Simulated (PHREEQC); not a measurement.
PHREEQC input (ion-association model, wateq4f.dat):

```
SOLUTION 1
  temp 69
  units mol/kgw
  pH 7 charge
  N(5) 0.18
  Pb 0.09
  S(6) 0.0062
  Na 0.0062
END
```

Output (species under 1e-08 mol/kgw left out):

```
Initial solution 1.

-----------------------------Solution composition------------------------------

	Elements           Molality       Moles

	N(5)              1.800e-01   1.800e-01
	Na                6.200e-03   6.200e-03
	Pb                9.000e-02   9.000e-02
	S(6)              6.200e-03   6.200e-03

----------------------------Description of solution----------------------------

                                       pH  =   2.373      Charge balance
                                       pe  =   4.000
                        Activity of water  =   0.996
                 Ionic strength (mol/kgw)  =   2.103e-01
                       Mass of water (kg)  =   1.000e+00
                 Total alkalinity (eq/kg)  =  -6.200e-03
                       Temperature (°C)  =  69.00
                  Electrical balance (eq)  =   7.052e-12
 Percent error, 100*(Cat-|An|)/(Cat+|An|)  =   0.00
                               Iterations  =   8
                                  Total H  = 1.110186e+02
                                  Total O  = 5.607102e+01

----------------------------Distribution of species----------------------------

                                               Log       Log       Log    mole V
   Species          Molality    Activity  Molality  Activity     Gamma  cm³/mol

   H+              5.421e-03   4.238e-03    -2.266    -2.373    -0.107      0.00
   H2O             5.551e+01   9.957e-01     1.744    -0.002     0.000     18.42
N(5)          1.800e-01
   NO3-            1.490e-01   9.966e-02    -0.827    -1.001    -0.175     (0)
   PbNO3+          3.102e-02   2.247e-02    -1.508    -1.648    -0.140     (0)
Na            6.200e-03
   Na+             6.183e-03   4.456e-03    -2.209    -2.351    -0.142     (0)
   NaSO4-          1.744e-05   1.265e-05    -4.758    -4.898    -0.139     (0)
Pb            9.000e-02
   Pb+2            5.532e-02   1.524e-02    -1.257    -1.817    -0.560     (0)
   PbNO3+          3.102e-02   2.247e-02    -1.508    -1.648    -0.140     (0)
   PbSO4           3.629e-03   3.809e-03    -2.440    -2.419     0.021     (0)
   Pb(SO4)2-2      3.223e-05   8.882e-06    -4.492    -5.051    -0.560     (0)
   Pb2OH+3         4.332e-07   2.384e-08    -6.363    -7.623    -1.259     (0)
   PbOH+           9.639e-08   6.984e-08    -7.016    -7.156    -0.140     (0)
S(6)          6.200e-03
   PbSO4           3.629e-03   3.809e-03    -2.440    -2.419     0.021     (0)
   SO4-2           1.710e-03   4.443e-04    -2.767    -3.352    -0.585     (0)
   HSO4-           7.791e-04   5.506e-04    -3.108    -3.259    -0.151     (0)
   Pb(SO4)2-2      3.223e-05   8.882e-06    -4.492    -5.051    -0.560     (0)
   NaSO4-          1.744e-05   1.265e-05    -4.758    -4.898    -0.139     (0)

------------------------------Saturation indices-------------------------------

  Phase               SI** log IAP   log K(342 K,   1 atm)

  Anglesite         2.42     -5.17   -7.59  PbSO4
  H2(g)           -12.75    -16.06   -3.32  H2
  H2O(g)           -0.52     -0.00    0.52  H2O
  Larnakite        -1.36     -2.24   -0.89  PbO:PbSO4
  Litharge         -8.25      2.93   11.18  PbO
  Massicot         -8.40      2.93   11.33  PbO
  Minium          -42.48     21.52   64.00  Pb3O4
  Mirabilite       -8.75     -8.07    0.68  Na2SO4:10H2O
  O2(g)           -44.80    -47.89   -3.09  O2
  Pb(OH)2          -3.91      2.93    6.83  Pb(OH)2
  Pb2O(OH)2       -20.35      5.85   26.20  PbO:Pb(OH)2
  Pb2O3           -42.44     18.60   61.04  Pb2O3
  Pb3O2SO4         -7.76      0.68    8.44  PbSO4:2PbO
  Pb4(OH)6SO4     -17.49      3.61   21.10  Pb4(OH)6SO4
  Pb4O3SO4        -15.18      3.61   18.79  PbSO4:3PbO
  PbMetal         -14.12     -9.82    4.31  Pb
  PbO:0.3H2O      -10.05      2.93   12.98  PbO:0.33H2O
  Plattnerite     -26.96     15.67   42.63  PbO2
  Thenardite       -7.82     -8.05   -0.23  Na2SO4

**For a gas, SI = log10(fugacity). Fugacity = pressure * phi / 1 atm.
  For ideal gases, phi = 1.
```

This is a speciation only: nothing precipitates in the calculation. Saturation is exceeded, for instance for Anglesite; the values hold only as long as no solid forms. At this temperature some constants are extrapolated from 25 °C, and those without enthalpy data are left unchanged. Rows of some solids may be left out of the saturation table. The pe isn't typed and stays at its default of 4, so the indices of metals, sulfur and redox gases mean little. Solids whose constants lack an enthalpy keep their 25 °C log K in the table.
